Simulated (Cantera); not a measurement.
# Stirred combustor or abatement burner

A perfectly stirred reactor is fed with C₂H₆ : O₂ : N₂ = 1 : 2.92 : 11 (molar parts), equivalence ratio 1.2, at 1.01 bar; it is adiabatic with a 525 K inlet, and is followed from long to short residence time, starting on the burning branch (τ in s: 0.022, 0.0078, 0.0027, 0.00095, 0.00033, 0.00012, 4e-05, 1.4e-05, 4.9e-06).

Detailed kinetics in Cantera: GRI-Mech 3.0 (53 species, 325 reactions).

| τ (s) | T (K) | x C₂H₆ | x O₂ | x NO | x HO₂ | x HCO | x C₂H₂ |
|---|---|---|---|---|---|---|---|
| 0.022 | 2287 | 7.67e-7 | 0.00145 | 0.000672 | 4.01e-7 | 1.74e-7 | 4.67e-6 |
| 0.0078 | 2255 | 1.96e-6 | 0.00242 | 0.000599 | 6.76e-7 | 4.14e-7 | 7.66e-6 |
| 0.0027 | 2212 | 5.07e-6 | 0.00388 | 0.000477 | 1.11e-6 | 1.06e-6 | 1.23e-5 |
| 0.00095 | 2162 | 1.31e-5 | 0.00575 | 0.000349 | 1.73e-6 | 2.75e-6 | 2.07e-5 |
| 0.00033 | 2110 | 3.65e-5 | 0.00837 | 0.000243 | 2.81e-6 | 7.54e-6 | 4.14e-5 |
| 0.00012 | 2049 | 0.000113 | 0.0133 | 0.000157 | 5.87e-6 | 2.09e-5 | 0.000111 |
| 4.0e-5 | 525 | 0.0670 | 0.196 | <1e-12 | <1e-12 | <1e-12 | <1e-12 |
| 1.4e-5 | 525 | 0.0670 | 0.196 | <1e-12 | <1e-12 | <1e-12 | <1e-12 |
| 4.9e-6 | 525 | 0.0670 | 0.196 | <1e-12 | <1e-12 | <1e-12 | <1e-12 |
x: mole fraction; the columns are a selection and need not sum to one.
